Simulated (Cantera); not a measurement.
Predominance diagram of Cr at 1900 K against the partial pressures of O2 and N2 (log10, bar). Standard-state values (1 bar) from the NASA 1993 polynomials, evaluated with Cantera. Candidates: Cr(s), CrN(s), Cr2N(s), Cr2O3(s). Only these pure phases compete in this equilibrium. 

```
log p(N2) \ log p(O2)
        columns: -19, -18.2, -17.3, -16.5, -15.7, -14.9, -14, -13.2, -12.4, -11.6, -10.7, -9.9, -9.1, -8.3, -7.4, -6.6, -5.8, -5, -4.1, -3.3, -2.5, -1.7, -0.8, 0
      0  A A A A A A A A A B B B B B B B B B B B B B B B
   -0.6  A A A A A A A A A B B B B B B B B B B B B B B B
   -1.1  A A A A A A A A A B B B B B B B B B B B B B B B
   -1.7  A A A A A A A A A B B B B B B B B B B B B B B B
   -2.3  A A A A A A A A A B B B B B B B B B B B B B B B
   -2.9  A A A A A A A A A B B B B B B B B B B B B B B B
   -3.4  A A A A A A A A A B B B B B B B B B B B B B B B
     -4  A A A A A A A A A B B B B B B B B B B B B B B B
   -4.6  A A A A A A A A A B B B B B B B B B B B B B B B
   -5.1  A A A A A A A A A B B B B B B B B B B B B B B B
   -5.7  A A A A A A A A A B B B B B B B B B B B B B B B
   -6.3  A A A A A A A A A B B B B B B B B B B B B B B B
   -6.9  A A A A A A A A A B B B B B B B B B B B B B B B
   -7.4  A A A A A A A A A B B B B B B B B B B B B B B B
     -8  A A A A A A A A A B B B B B B B B B B B B B B B
```

A: Cr(s); B: Cr2O3(s).
